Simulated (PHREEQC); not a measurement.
A made-up water analysis in mg/kgw, 25 °C, pH 6.82, pe 10.7: Na 437; K 31.1; Ca 515; Mg 64.9; Cl 735; S(6) as SO4 1420; Alkalinity as HCO3 89.2; Zn 3.97; Sr 10.3; Cu(2) 10.1; B 6.56; N(5) as NO3 0.414.

Valence states are taken as typed.

Equilibrium calculation in PHREEQC: ion-association model, wateq4f.dat.

Each row changes one thing in this solution. Precipitation was switched off in this run.

```tsv
case	ionic strength (mol/kgw)	HCO3- (mol/kgw)	CO2 (mol/kgw)	CaHCO3+ (mol/kgw)	Cu+2 (mol/kgw)	CuCO3 (mol/kgw)	SI of Celestite (SrSO4)	SI of Gypsum (CaSO4:2H2O)
as made	0.0635	0.00122	0.000333	6.37e-5	5.34e-5	3.94e-5	-0.15	-0.17
pH from 6.82 to 7.82 at the same alkalinity	0.0633	0.000985	2.70e-5	5.14e-5	3.22e-6	1.93e-5	-0.15	-0.17
pH from 6.82 to 7.32 at the same alkalinity	0.0634	0.00110	9.51e-5	5.74e-5	1.91e-5	…	-0.15	-0.17
Cl from 735 to 1470 mg/kgw	…	0.00122	0.000330	6.23e-5	5.48e-5	3.83e-5	-0.18	-0.19
N(5) from 0.414 to 0.828 mg/kgw	0.0635	0.00122	0.000333	6.37e-5	5.34e-5	3.94e-5	-0.15	-0.17
```

### Question
What belongs in the gaps?

### Answer

- pH from 6.82 to 7.32 at the same alkalinity, CuCO3 (mol/kgw): 4.02e-5
- Cl from 735 to 1470 mg/kgw, ionic strength (mol/kgw): 0.0748

Some of these states are supersaturated (in Malachite, Atacamite, for instance). The database's constant for dissolved Cu(OH)2 is higher than later reviews accept. The database's zinc carbonate complexes are estimates, stronger than later reviews accept.
